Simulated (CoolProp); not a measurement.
A simple Rankine cycle with R1234ze(E): condensing at 320.15 K, boiler at 2.36 MPa, turbine inlet 365.8 K, turbine efficiency 0.65, pump efficiency 0.7, no recuperator. Each further row changes one setting.

The numbers come from the reference Helmholtz-energy equation of state, Thol 2016 in CoolProp.

```
case                             thermal efficiency (%)  net work (kJ/kg)  heat in (kJ/kg)  turbine exit temperature (K)  volume ratio over the turbine
-------------------------------  ----------------------  ----------------  ---------------  ----------------------------  -----------------------------
as stated                                           5.5              9.36              170                         331.2                           3.01
turbine inlet 385.8 K                               5.7              11.2              198                         355.9                           2.81
condensing temperature 312.15 K                     6.6              11.9              181                         325.4                           3.78
boiler pressure 1.65 MPa                            3.8              7.04              186                         348.2                           1.88
turbine efficiency 0.55                             4.5              7.63              170                         332.8                           3.04
```
